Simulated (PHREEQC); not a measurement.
PHREEQC input (ion-association model, wateq4f.dat):

```
SOLUTION_SPECIES
  PO4-3 + 3H+ = H3PO4  # constants of phreeqc.dat
    -log_k 21.721
    -delta_h -10.1 kJ
SOLUTION 1
  temp 25
  units mol/kgw
  pH 7 charge
  F 0.24
  N(-3) 0.025
  P 0.00074
END
```

Output (species under 1e-10 mol/kgw left out):

```
Initial solution 1.

-----------------------------Solution composition------------------------------

	Elements           Molality       Moles

	F                 2.400e-01   2.400e-01
	N(-3)             2.500e-02   2.500e-02
	P                 7.400e-04   7.400e-04

----------------------------Description of solution----------------------------

                                       pH  =   2.321      Charge balance
                                       pe  =   4.000
                        Activity of water  =   0.996
                 Ionic strength (mol/kgw)  =   3.046e-02
                       Mass of water (kg)  =   1.000e+00
                 Total alkalinity (eq/kg)  =  -2.157e-01
                       Temperature (°C)  =  25.00
                  Electrical balance (eq)  =  -1.900e-16
 Percent error, 100*(Cat-|An|)/(Cat+|An|)  =  -0.00
                               Iterations  =   9
                                  Total H  = 1.113297e+02
                                  Total O  = 5.550918e+01

----------------------------Distribution of species----------------------------

                                               Log       Log       Log    mole V
   Species          Molality    Activity  Molality  Activity     Gamma  cm³/mol

   H+              5.463e-03   4.772e-03    -2.263    -2.321    -0.059      0.00
   H2O             5.551e+01   9.962e-01     1.744    -0.002     0.000     18.07
F             2.400e-01
   HF              1.221e-01   1.230e-01    -0.913    -0.910     0.003     (0)
   H2F2            3.913e-02   3.941e-02    -1.407    -1.404     0.003     (0)
   F-              2.038e-02   1.718e-02    -1.691    -1.765    -0.074     (0)
   HF2-            9.617e-03   8.108e-03    -2.017    -2.091    -0.074     (0)
N(-3)         2.500e-02
   NH4+            2.500e-02   2.122e-02    -1.602    -1.673    -0.071     (0)
   NH3             2.535e-09   2.535e-09    -8.596    -8.596     0.000     (0)
P             7.400e-04
   H2PO4-          4.635e-04   3.963e-04    -3.334    -3.402    -0.068     (0)
   H3PO4           2.765e-04   2.785e-04    -3.558    -3.555     0.003     (0)
   HPO4-2          9.752e-09   5.157e-09    -8.011    -8.288    -0.277     (0)

------------------------------Saturation indices-------------------------------

  Phase               SI** log IAP   log K(298 K,   1 atm)

  H2(g)           -12.64    -15.79   -3.15  H2
  H2O(g)           -1.51     -0.00    1.51  H2O
  NH3(g)          -10.37     -8.60    1.77  NH3
  O2(g)           -57.91    -60.80   -2.89  O2

**For a gas, SI = log10(fugacity). Fugacity = pressure * phi / 1 atm.
  For ideal gases, phi = 1.
```

This is a speciation only: nothing precipitates in the calculation. wateq4f.dat counts part of the HF as a dimer, H2F2, which phreeqc.dat doesn't know; its constant is uncertain. H3PO4, which wateq4f.dat lacks, is added to it with the constant of phreeqc.dat. Rows of some solids may be left out of the saturation table. The pe isn't typed and stays at its default of 4, so the indices of metals, sulfur and redox gases mean little.
